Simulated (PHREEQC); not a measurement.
Solution (25 °C): 52 mmol/kgw HI and 0.17 mmol/kgw Li2CO3. Closed to the air; pH follows from the charge balance.

Computed with PHREEQC (ion-association model, wateq4f.dat).

```json
{
  "pH": "1.36",
  "ionic_strength": "0.0520 mol/kgw",
  "total_alkalinity": "-51.7 meq/kg"
}
```

```csv
species,molality,activity,log γ
I-,0.0520,0.0426,-0.087
H+,0.0517,0.0440,-0.069
Li+,0.000340,0.000283,-0.080
CO2,0.000170,0.000172,0.005
HCO3-,2.10e-9,1.73e-9,-0.083
```

No solid was allowed to form.
